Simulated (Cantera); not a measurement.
A freely propagating, adiabatic, planar premixed flame of C2H6 : O2 : N2 = 1 : 2.5 : 9.4 (molar parts), unburnt at 600 K and 1.58 atm; mixture-averaged transport, grid criteria slope 0.08 and curve 0.16, no radiation.

Cantera simulation using GRI-Mech 3.0 (53 species, 325 reactions); the numbers are that mechanism's predictions, not measurements. Burning velocities carry a grid error of a few per cent, more on coarse grids.

Q: How do the results move with these cheaper or finer settings: unity-Lewis-number transport; multicomponent transport; multicomponent+Soret transport; grid criteria slope 0.5, curve 1; grid criteria slope 0.25, curve 0.5; grid criteria slope 0.03, curve 0.06?

A: 
| setting | laminar burning velocity | thermal thickness | peak x(C2H4) | peak x(CH4) | grid points |
|---|---|---|---|---|---|
| as above | 94.5 cm/s | 0.233 mm | 0.0103 | 0.00618 | 150 |
| unity-Lewis-number transport | 65.7 cm/s | 0.292 mm | 0.00779 | 0.00421 | 151 |
| multicomponent transport | 94.3 cm/s | 0.237 mm | 0.0104 | 0.00622 | 150 |
| multicomponent+Soret transport | 94.0 cm/s | 0.234 mm | 0.0104 | 0.00586 | 150 |
| grid criteria slope 0.5, curve 1 | 102 cm/s | 0.263 mm | 0.0105 | 0.00638 | 34 |
| grid criteria slope 0.25, curve 0.5 | 96.3 cm/s | 0.244 mm | 0.0103 | 0.00627 | 59 |
| grid criteria slope 0.03, curve 0.06 | 93.3 cm/s | 0.231 mm | 0.0103 | 0.00613 | 353 |
The base run took very roughly 5 core-seconds.
Unity Lewis numbers drop preferential diffusion, which matters most where H2 and H carry the flame; Soret adds thermal diffusion.
